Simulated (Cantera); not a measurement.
What does this Cantera script print?

```python
import numpy as np
import cantera as ct

gas = ct.Solution("gri30.yaml")
gas.TPX = 675, 13332, {'C2H4': 1.3, 'O2': 4.05, 'N2': 15.2}
flame = ct.FreeFlame(gas, width=0.16)
flame.set_refine_criteria(ratio=3, slope=0.08, curve=0.16)
flame.transport_model = "mixture-averaged"
flame.solve(loglevel=0, auto=True)
z, T = flame.grid, flame.T
thick = (T[-1] - T[0]) / np.gradient(T, z).max()
show = ['C2H4', 'O2', 'CH3', 'H2O2', 'NO2', 'C2H2']
print(f"laminar burning velocity  {flame.velocity[0] * 100:.3f} cm/s")
print(f"burnt temperature         {T[-1]:.1f} K")
print(f"thermal thickness         {thick * 1e3:.4f} mm")
print(f"grid points               {len(z)}")
z0 = z[flame.heat_release_rate.argmax()]
print(f"{'z/mm':>9s}{'T/K':>9s}{'u/(m/s)':>9s}" + "".join(f"{s:>11s}" for s in show))
rows = []
for k in (-3, -2, -1.5, -1, -0.5, -0.25, 0, 0.25, 0.5, 1, 2, 4, 8):
    zz = z0 + k * thick
    rows.append([k * thick, np.interp(zz, z, T), np.interp(zz, z, flame.velocity),
                 *(np.interp(zz, z, flame.X[gas.species_index(s)]) for s in show)])
    print(f"{rows[-1][0] * 1e3:9.3f}{rows[-1][1]:9.1f}{rows[-1][2]:9.3f}" + "".join(f"{x:11.3e}" for x in rows[-1][3:]))
```

Output:

```
laminar burning velocity  375.212 cm/s
burnt temperature         2406.7 K
thermal thickness         1.6564 mm
grid points               173
     z/mm      T/K  u/(m/s)       C2H4         O2        CH3       H2O2        NO2       C2H2
   -4.969    675.0    3.753  6.325e-02  1.971e-01  8.507e-09  1.549e-09  7.131e-14  6.351e-10
   -3.313    675.1    3.755  6.322e-02  1.970e-01  1.693e-07  3.752e-08  1.831e-12  1.909e-08
   -2.485    675.5    3.760  6.316e-02  1.967e-01  1.121e-06  3.116e-07  1.826e-11  1.878e-07
   -1.656    683.1    3.813  6.277e-02  1.956e-01  1.299e-05  4.141e-06  3.498e-10  3.999e-06
   -0.828    888.1    5.034  5.402e-02  1.772e-01  4.175e-04  3.939e-05  4.077e-09  3.035e-04
   -0.414   1263.6    7.308  3.367e-02  1.408e-01  1.017e-03  4.209e-05  5.044e-09  1.579e-03
    0.000   1661.7    9.808  9.868e-03  9.689e-02  1.081e-03  2.702e-06  3.093e-09  2.754e-03
    0.414   1881.9   11.216  1.017e-03  6.643e-02  3.140e-04  2.475e-07  8.476e-10  8.909e-04
    0.828   1939.3   11.576  4.212e-05  5.180e-02  3.030e-05  6.075e-08  3.296e-10  6.527e-05
    1.656   1961.8   11.675  3.627e-08  4.199e-02  1.417e-07  4.658e-08  3.395e-10  8.926e-08
    3.313   1982.5   11.749  1.292e-12  3.712e-02  4.309e-11  4.383e-08  3.715e-10  4.698e-12
    6.626   2003.9   11.846  1.091e-18  3.520e-02  6.203e-16  4.067e-08  4.768e-10  1.042e-17
   13.251   2034.4   11.997  3.306e-24  3.445e-02  1.318e-16  3.667e-08  7.572e-10  4.592e-22
```

Detailed kinetics in Cantera: GRI-Mech 3.0 (53 species, 325 reactions). GRI-Mech 3.0 was tuned for natural gas; its chemistry of ethylene as a main component is partial and can be far from experiment. Burning velocities carry a grid error of a few per cent, more on coarse grids.
